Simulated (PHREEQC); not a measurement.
A PHREEQC input (ion-association model, phreeqc.dat):

```
SOLUTION 1
  temp 25
  units mg/L
  pH 6.73
  pe -1.5
  Na 0.506
  K 0.0501
  Ca 0,717
  Mg 0.844
  Cl 2.83
  S(6) 2.03 as SO4
  Alkalinity 0.468 as HCO3
  Sr 0.101
END
USE solution 1
EQUILIBRIUM_PHASES 1
  Celestite 0 0
  CO2(g) -3.4 10
END
```

The run finishes without an error or a warning.

Its last state differs from that of the intended input:

```
quantity                    as run  intended
------------------------  --------  --------
ionic strength (mol/kgw)  0.000170  0.000205
SI of Celestite (SrSO4)      -4.01     -4.02
```

One thing in the input isn't as intended. What explains the difference?

This is not unique; one that fits is The fault: a decimal comma in the Ca value. The line should read `Ca 0.717` where the input has `Ca 0,717`.
